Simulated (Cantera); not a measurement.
# (CH₃)₂SiCl₂ + H₂ (silicon carbide growth)

Charge: 1 mol (CH₃)₂SiCl₂, 45 mol H₂.

These are equilibrium values from Cantera (NASA tables, ideal gas, pure condensed phases), not measurements of a reactor. Candidate condensed phases: C, C₆H₆, C₇H₈, C₈H₁₈, Si, SiC; 109 gas species. The feed counts by its element totals alone. The tables' values for SiCl₃ are old estimates. Rates play no part.

Question: Map the stable condensed phases over T = 1350, 1450, 1550, 1650, 1750, 1850, 1950, 2050, 2150, 2250 K and P in Pa = 100, 270, 720, 1900, 5200, 14000, 37000, 100000.

Answer: 
```
T in K \ P in Pa
            100    270    720   1900   5200  14000  37000 100000
   2250       A      A      B      B      B      B      B      B
   2150       A      B      B      B      B      B      B      B
   2050       B      B      B      B      B      B      B      B
   1950       B      B      B      B      B      B      B      B
   1850       B      B      B      B      B      B      B      B
   1750       B      B      B      B      B      B      B      B
   1650       B      B      B      B      B      B      B      B
   1550       B      B      B      B      B      B      B      B
   1450       B      B      B      B      B      B      B      B
   1350       B      B      B      B      B      B      B      B
```
A: C; B: C + SiC.
